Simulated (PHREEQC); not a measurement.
PHREEQC input (ion-association model, phreeqc.dat):

```
SOLUTION 1
  temp 25
  units mol/kgw
  pH 7 charge
  N(5) 1.80052
  Li 0.00052
END
```

Output:

```
Initial solution 1.

-----------------------------Solution composition------------------------------

	Elements           Molality       Moles

	Li                5.200e-04   5.200e-04
	N(5)              1.801e+00   1.801e+00

----------------------------Description of solution----------------------------

                                       pH  =  -0.117      Charge balance
                                       pe  =   4.000
    Specific Conductance (µS/cm,  25°C)  = 414753
                        Density (g/cm³)  =   1.05185
                               Volume (L)  =   1.05857
                        Activity of water  =   0.939
                 Ionic strength (mol/kgw)  =   1.801e+00
                       Mass of water (kg)  =   1.000e+00
                 Total alkalinity (eq/kg)  =  -1.800e+00
                       Temperature (°C)  =  25.00
                  Electrical balance (eq)  =   1.008e-10
 Percent error, 100*(Cat-|An|)/(Cat+|An|)  =   0.00
                               Iterations  =  10
                                  Total H  = 1.128124e+02
                                  Total O  = 6.090778e+01

----------------------------Distribution of species----------------------------

                                               Log       Log       Log    mole V
   Species          Molality    Activity  Molality  Activity     Gamma  cm³/mol

   H+              1.800e+00   1.311e+00     0.255     0.117    -0.138      0.00
   OH-             1.347e-14   7.250e-15   -13.871   -14.140    -0.269     -0.91
   H2O             5.551e+01   9.388e-01     1.744    -0.027     0.000     18.07
H(0)          1.607e-11
   H2              8.034e-12   1.216e-11   -11.095   -10.915     0.180     28.61
Li            5.200e-04
   Li+             5.200e-04   3.375e-04    -3.284    -3.472    -0.188     -0.33
N(5)          1.801e+00
   NO3-            1.801e+00   9.135e-01     0.255    -0.039    -0.295     30.88
O(0)          0.000e+00
   O2              0.000e+00   0.000e+00   -70.785   -70.605     0.180     30.40

------------------------------Saturation indices-------------------------------

  Phase               SI** log IAP   log K(298 K,   1 atm)

  H2(g)            -7.81    -10.92   -3.10  H2
  H2O(g)           -1.53     -0.03    1.50  H2O
  O2(g)           -67.71    -70.60   -2.89  O2

**For a gas, SI = log10(fugacity). Fugacity = pressure * phi / 1 atm.
  For ideal gases, phi = 1.
```

No solid was allowed to form. Caution: at this ionic strength the ion-association model is outside its range; a Pitzer model would be the better tool where its parameters exist. Rows of some solids may be left out of the saturation table. The pe isn't typed and stays at its default of 4, so the indices of metals, sulfur and redox gases mean little.
